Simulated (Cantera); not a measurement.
Mixture: C₂H₄ : O₂ : N₂ = 1 : 3 : 14.7 (molar parts), at 10.0 bar, adiabatic and at constant pressure. Ignition delay is the time to a rise of 400 K.

Cantera simulation using GRI-Mech 3.0 (53 species, 325 reactions); the numbers are that mechanism's predictions, not measurements. GRI-Mech 3.0 was tuned for natural gas; its chemistry of ethylene as a main component is partial and can be far from experiment.

Task: Predict: delay at 1200 K; delay at 1400 K; delay at 1600 K; delay at 1800 K; delay at 2000 K; apparent activation energy between 1800 and 2000 K.

Result: 
```json
{
  "delay at 1200 K": "1.07 ms",
  "delay at 1400 K": "17.2 µs",
  "delay at 1600 K": "3.57 µs",
  "delay at 1800 K": "1.69 µs",
  "delay at 2000 K": "1.00 µs",
  "apparent activation energy between 1800 and 2000 K": "78 kJ/mol"
}
```
